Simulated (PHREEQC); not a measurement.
PHREEQC input (ion-association model, phreeqc.dat):

```
SOLUTION 1
  temp 25
  units mmol/kgw
  pH 7 charge
  Cl 1.6
END
USE solution 1
INCREMENTAL_REACTIONS true
KINETICS 1
  Pyrite
    -m0 0.038
    -parms 0.5 0.67 0.5 -0.11
  -steps 20000 11700 18500 29400 46400 74000 117000 185000 294000 464000 740000 1.17e+06 1.85e+06 2.94e+06 4.64e+06 7.4e+06
  -cvode true
EQUILIBRIUM_PHASES 1
  Fe(OH)3(a) 0 0
  O2(g) -0.68 10
SELECTED_OUTPUT 1
  -reset false
  -pH true
  -pe true
  -ionic_strength true
  -water true
  -kinetic_reactants Pyrite
  -totals Cl Fe S Fe(2) Fe(3) S(-2) S(6)
  -molalities H+ Fe+2 Cl- SO4-2 OH- O2 HSO4- S-2 HS- H2S
    FeOH+ Fe(OH)3- FeCl+ FeSO4 FeHSO4+ Fe(HS)2 Fe(HS)3- Fe+3 FeOH+2 Fe(OH)2+
    Fe(OH)3 Fe(OH)4- Fe(OH)2 Fe2(OH)2+4 Fe3(OH)4+5 FeCl+2 FeCl2+ FeCl3 FeSO4+ FeHSO4+2
    Fe(SO4)2-
  -equilibrium_phases Fe(OH)3(a)
  -saturation_indices Pyrite
PRINT
  -reset false
END
```

Selected output (columns that matter, 9 of 16 rows; time (s) added in front):

```
time (s)	pH	mu	Fe	S	m_H+	m_Cl-	m_SO4-2	m_OH-	m_HSO4-	m_Fe+3	m_FeOH+2	si_Pyrite	k_Pyrite	dk_Pyrite
20000	2.8139	0.0016035	5.1527e-07	1.0305e-06	0.0016009	0.0016	9.1082e-07	6.8969e-12	1.1912e-07	1.0043e-07	3.4519e-07	-232.82	0.037999	-5.1527e-07
50200	2.8136	0.0016088	1.2933e-06	2.5865e-06	0.0016022	0.0016	2.2839e-06	6.8921e-12	2.9886e-07	2.5186e-07	8.6475e-07	-231.62	0.037999	-4.7658e-07
126000	2.8127	0.001622	3.2456e-06	6.4912e-06	0.0016055	0.0016	5.7181e-06	6.8803e-12	7.4928e-07	6.3076e-07	2.16e-06	-230.42	0.037997	-1.195e-06
317000	2.8107	0.0016549	8.1628e-06	1.6326e-05	0.0016137	0.0015999	1.4297e-05	6.8509e-12	1.88e-06	1.5781e-06	5.3695e-06	-229.23	0.037992	-3.0117e-06
796000	2.8057	0.0017357	2.0481e-05	4.0961e-05	0.0016337	0.0015999	3.5372e-05	6.7801e-12	4.6905e-06	3.9097e-06	1.3096e-05	-228.05	0.03798	-7.5581e-06
1.26e+06	2.8011	0.0018117	3.2394e-05	6.4789e-05	0.0016526	0.0015998	5.5235e-05	6.7149e-12	7.382e-06	6.1118e-06	2.0178e-05	-227.47	0.037968	-1.1914e-05
3.17e+06	2.7838	0.0021055	8.1261e-05	0.00016252	0.001725	0.0015995	0.00013226	6.4756e-12	1.8209e-05	1.467e-05	4.5901e-05	-226.34	0.037919	-2.9901e-05
7.96e+06	2.7485	0.0027486	0.00020273	0.00040547	0.0018824	0.0015988	0.00030232	6.0101e-12	4.4279e-05	3.3475e-05	9.4029e-05	-225.27	0.037797	-7.4387e-05
2e+07	2.6841	0.0040624	0.00050273	0.0010055	0.002204	0.0015976	0.00065495	5.2437e-12	0.00010762	7.1045e-05	0.00016488	-224.29	0.037497	-0.00018356
```
